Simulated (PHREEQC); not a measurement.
Predominance of Pb at 25 °C: total Pb 2e-08 mol/kgw, in an inert sodium salt; pH is set by adding NaOH or an inert acid, and the ionic strength runs from 0.010 to 0.54 mol/kgw over the map. No CO2 enters from the air. The second axis is log10 of total S(6) in mol/kgw; Pb is present as Pb, under 0.21 atm of O2. Solids allowed: Litharge, Anglesite, Larnakite. Others were left out.  Each point names the form that holds most of the Pb.

Equilibrium calculation in PHREEQC: ion-association model, wateq4f.dat.

Question: Which form predominates at each of these points? (1) pH 6, log total S(6) -0.9; (2) pH 3.5, log total S(6) -0.9; (3) pH 9, log total S(6) -5.48; (4) pH 1, log total S(6) -5.9; (5) pH 1, log total S(6) -4.23; (6) pH 9, log total S(6) -4.23.

Answer: (1) PbSO4 (aq); (2) PbSO4 (aq); (3) PbOH+; (4) Pb+2; (5) Pb+2; (6) PbOH+.

Phases and species missing from the database can't appear, and slow reactions may keep a real system off this map.
